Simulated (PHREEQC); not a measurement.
PHREEQC input (ion-association model, wateq4f.dat):

```
SOLUTION 1
  temp 65
  units mol/kgw
  pH 7 charge
  S(6) 0.77
  Cl 0.075
  Fe(3) 0.013
  Mg 0.018
END
```

Output (species under 1e-08 mol/kgw left out):

```
Initial solution 1.

-----------------------------Solution composition------------------------------

	Elements           Molality       Moles

	Cl                7.500e-02   7.500e-02
	Fe(3)             1.300e-02   1.300e-02
	Mg                1.800e-02   1.800e-02
	S(6)              7.700e-01   7.700e-01

----------------------------Description of solution----------------------------

                                       pH  =   0.233      Charge balance
                                       pe  =   4.000
                        Activity of water  =   0.972
                 Ionic strength (mol/kgw)  =   8.925e-01
                       Mass of water (kg)  =   1.000e+00
                 Total alkalinity (eq/kg)  =  -1.566e+00
                       Temperature (°C)  =  65.00
                  Electrical balance (eq)  =   4.372e-16
 Percent error, 100*(Cat-|An|)/(Cat+|An|)  =   0.00
                               Iterations  =  17
                                  Total H  = 1.125525e+02
                                  Total O  = 5.858623e+01

----------------------------Distribution of species----------------------------

                                               Log       Log       Log    mole V
   Species          Molality    Activity  Molality  Activity     Gamma  cm³/mol

   H+              7.980e-01   5.843e-01    -0.098    -0.233    -0.135      0.00
   H2O             5.551e+01   9.718e-01     1.744    -0.012     0.000     18.37
Cl            7.500e-02
   Cl-             7.440e-02   4.342e-02    -1.128    -1.362    -0.234     (0)
   FeCl+2          5.870e-04   9.153e-05    -3.231    -4.038    -0.807     (0)
   FeCl2+          7.658e-06   5.804e-06    -5.116    -5.236    -0.120     (0)
   FeCl3           2.052e-08   2.520e-08    -7.688    -7.599     0.089     (0)
Fe(3)         1.300e-02
   FeHSO4+2        9.325e-03   3.078e-03    -2.030    -2.512    -0.481     (0)
   FeSO4+          2.536e-03   1.594e-03    -2.596    -2.798    -0.202     (0)
   FeCl+2          5.870e-04   9.153e-05    -3.231    -4.038    -0.807     (0)
   Fe+3            3.773e-04   2.282e-05    -3.423    -4.642    -1.218     (0)
   Fe(SO4)2-       1.541e-04   1.168e-04    -3.812    -3.933    -0.120     (0)
   FeOH+2          1.253e-05   1.955e-06    -4.902    -5.709    -0.807     (0)
   FeCl2+          7.658e-06   5.804e-06    -5.116    -5.236    -0.120     (0)
   FeCl3           2.052e-08   2.520e-08    -7.688    -7.599     0.089     (0)
Mg            1.800e-02
   Mg+2            1.322e-02   3.461e-03    -1.879    -2.461    -0.582     (0)
   MgSO4           4.782e-03   5.873e-03    -2.320    -2.231     0.089     (0)
S(6)          7.700e-01
   HSO4-           7.327e-01   4.467e-01    -0.135    -0.350    -0.215     (0)
   SO4-2           2.032e-02   2.918e-03    -1.692    -2.535    -0.843     (0)
   FeHSO4+2        9.325e-03   3.078e-03    -2.030    -2.512    -0.481     (0)
   MgSO4           4.782e-03   5.873e-03    -2.320    -2.231     0.089     (0)
   FeSO4+          2.536e-03   1.594e-03    -2.596    -2.798    -0.202     (0)
   Fe(SO4)2-       1.541e-04   1.168e-04    -3.812    -3.933    -0.120     (0)

------------------------------Saturation indices-------------------------------

  Phase               SI** log IAP   log K(338 K,   1 atm)

  Brucite         -16.51     -2.02   14.49  Mg(OH)2
  Epsomite         -3.19     -5.08   -1.90  MgSO4:7H2O
  Fe(OH)2.7Cl.3    -1.41     -4.45   -3.04  Fe(OH)2.7Cl0.3
  Fe(OH)3(a)       -8.87     -3.98    4.89  Fe(OH)3
  Goethite         -1.71     -3.97   -2.26  FeOOH
  H2(g)            -8.47    -11.77   -3.30  H2
  H2O(g)           -0.61     -0.01    0.60  H2O
  Hematite         -1.24     -7.92   -6.68  Fe2O3
  JarositeH        -7.74    -17.91  -10.17  (H3O)Fe3(SO4)2(OH)6
  Maghemite       -14.31     -7.92    6.39  Fe2O3
  O2(g)           -54.41    -57.48   -3.08  O2

**For a gas, SI = log10(fugacity). Fugacity = pressure * phi / 1 atm.
  For ideal gases, phi = 1.
```

Precipitation was switched off in this run. Ionic strength above about 0.7 mol/kgw puts this run outside the model's range. Away from 25 °C the constants follow the database's enthalpies or fits; those with neither stay at their 25 °C values. Rows of some solids may be left out of the saturation table. The pe isn't typed and stays at its default of 4, so the indices of metals, sulfur and redox gases mean little. Solids whose constants lack an enthalpy keep their 25 °C log K in the table.
